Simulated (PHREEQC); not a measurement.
PHREEQC input (ion-association model, phreeqc.dat):

```
SOLUTION 1
  temp 25
  units mol/kgw
  pH 7 charge
  F 0.01918
  N(-3) 0.00856
  Si 0.00043
  P 0.039
END
```

Output (species under 1e-08 mol/kgw left out):

```
Initial solution 1.

-----------------------------Solution composition------------------------------

	Elements           Molality       Moles

	F                 1.918e-02   1.918e-02
	N(-3)             8.560e-03   8.560e-03
	P                 3.900e-02   3.900e-02
	Si                4.300e-04   4.300e-04

----------------------------Description of solution----------------------------

                                       pH  =   2.012      Charge balance
                                       pe  =   4.000
    Specific Conductance (µS/cm,  25°C)  = 4614
                        Density (g/cm³)  =   0.99943
                               Volume (L)  =   1.00493
                        Activity of water  =   0.999
                 Ionic strength (mol/kgw)  =   1.992e-02
                       Mass of water (kg)  =   1.000e+00
                 Total alkalinity (eq/kg)  =  -4.962e-02
                       Temperature (°C)  =  25.00
                  Electrical balance (eq)  =  -4.468e-14
 Percent error, 100*(Cat-|An|)/(Cat+|An|)  =  -0.00
                               Iterations  =  11
                                  Total H  = 1.111726e+02
                                  Total O  = 5.566222e+01

----------------------------Distribution of species----------------------------

                                               Log       Log       Log    mole V
   Species          Molality    Activity  Molality  Activity     Gamma  cm³/mol

   H+              1.093e-02   9.724e-03    -1.961    -2.012    -0.051      0.00
   H2O             5.551e+01   9.987e-01     1.744    -0.001     0.000     18.07
F             1.918e-02
   HF              1.525e-02   1.532e-02    -1.817    -1.815     0.002     12.50
   F-              1.211e-03   1.050e-03    -2.917    -2.979    -0.062     -1.21
   SiF6-2          4.300e-04   2.510e-04    -3.367    -3.600    -0.234     42.98
   HF2-            7.088e-05   6.173e-05    -4.149    -4.210    -0.060     22.16
N(-3)         8.560e-03
   NH4+            8.560e-03   7.378e-03    -2.068    -2.132    -0.065     18.05
P             3.900e-02
   H3PO4           2.165e-02   2.175e-02    -1.664    -1.663     0.002     47.41
   H2PO4-          1.735e-02   1.519e-02    -1.761    -1.818    -0.058     33.33
   HPO4-2          1.662e-07   9.701e-08    -6.779    -7.013    -0.234      7.12
Si            4.300e-04
   SiF6-2          4.300e-04   2.510e-04    -3.367    -3.600    -0.234     42.98
   H4SiO4          1.368e-08   1.375e-08    -7.864    -7.862     0.002     52.08

------------------------------Saturation indices-------------------------------

  Phase               SI** log IAP   log K(298 K,   1 atm)

  Chalcedony       -4.31     -7.86   -3.55  SiO2
  H2(g)           -12.07    -15.17   -3.10  H2
  H2O(g)           -1.50     -0.00    1.50  H2O
  NH3(g)          -11.16     -9.36    1.80  NH3
  O2(g)           -59.14    -62.03   -2.89  O2
  Quartz           -3.88     -7.86   -3.98  SiO2
  SiO2(a)          -5.15     -7.86   -2.71  SiO2

**For a gas, SI = log10(fugacity). Fugacity = pressure * phi / 1 atm.
  For ideal gases, phi = 1.
```

Precipitation was switched off in this run. SiF6-2 is the database's only silicon fluoride. Rows of some solids may be left out of the saturation table. The pe isn't typed and stays at its default of 4, so the indices of metals, sulfur and redox gases mean little. The printed conductance leaves out ions that have no diffusion coefficient in the database.
